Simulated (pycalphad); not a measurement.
All values are pycalphad results on the COST 507 light-alloy database (1999) (1 atm), not direct measurements. The database dates from 1999; later assessments differ in places, in temperatures and in the compounds included. Kinetics are ignored, which matters at the lower temperatures.

### Question
Which phases does Si-64 at.% Zr hold at 1415 °C, with what compositions and amounts?

### Answer
SI2ZR3 with 60.0 at.% Zr and SIZR2 with 66.7 at.% Zr. The lever rule gives (64 − 60.0)/(66.7 − 60.0) = 0.60 of SIZR2 and 0.40 of SI2ZR3.

### Question
Which phases does Si-72 at.% Zr hold at 1147 °C, with what compositions and amounts?

### Answer
SIZR2 with 66.7 at.% Zr and SIZR3 with 75.0 at.% Zr. The lever rule gives (72 − 66.7)/(75.0 − 66.7) = 0.64 of SIZR3 and 0.36 of SIZR2.

### Question
Which phases does Si-39 at.% Zr hold at 1262 °C, with what compositions and amounts?

### Answer
SI2ZR with 33.3 at.% Zr and SIZR with 50.0 at.% Zr. The lever rule gives (39 − 33.3)/(50.0 − 33.3) = 0.34 of SIZR and 0.66 of SI2ZR.

### Question
Which phases does Si-63 at.% Zr hold at 534 °C, with what compositions and amounts?

### Answer
SI2ZR3 with 60.0 at.% Zr and SIZR2 with 66.7 at.% Zr. The lever rule gives (63 − 60.0)/(66.7 − 60.0) = 0.45 of SIZR2 and 0.55 of SI2ZR3.

Database names, with the compositions (at.%) that they take in these runs: SIZR: Si 50 Zr 50; SI2ZR3: Zr 60 Si 40; SIZR2: Zr 67 Si 33; SIZR3: Zr 75 Si 25; SI2ZR: Si 67 Zr 33.
